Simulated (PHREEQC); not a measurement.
## Reverse-osmosis reject: an equilibrium model

A made-up water analysis in mg/kgw, 15 °C, pH 6.81: Na 1090; K 408; Ca 339; Mg 329; Cl 2880; S(6) as SO4 720; Alkalinity as HCO3 2.74e-06; Li 0.104; Ba 2.75.

Valence states are taken as typed.

The numbers come from PHREEQC with the Pitzer model, pitzer.dat.

The ionic strength is 0.129 mol/kgw and the specific conductance is 7910 µS/cm. The density comes out as 1.004 g/cm³. The osmotic coefficient is 0.889 and the charge-balance error is 2.9 %.

| species | molality | activity | log γ |
|---|---|---|---|
| Cl- | 0.0812 | 0.0610 | -0.124 |
| Na+ | 0.0474 | 0.0369 | -0.109 |
| Mg+2 | 0.0135 | 0.00480 | -0.450 |
| K+ | 0.0104 | 0.00799 | -0.116 |
| Ca+2 | 0.00846 | 0.00282 | -0.476 |
| SO4-2 | 0.00749 | 0.00179 | -0.622 |
| Ba+2 | 2.00e-5 | 6.63e-6 | -0.480 |
| Li+ | 1.50e-5 | 1.19e-5 | -0.100 |

This is a speciation only: nothing precipitates in the calculation. Saturation is exceeded, for instance for Barite; the values hold only as long as no solid forms.
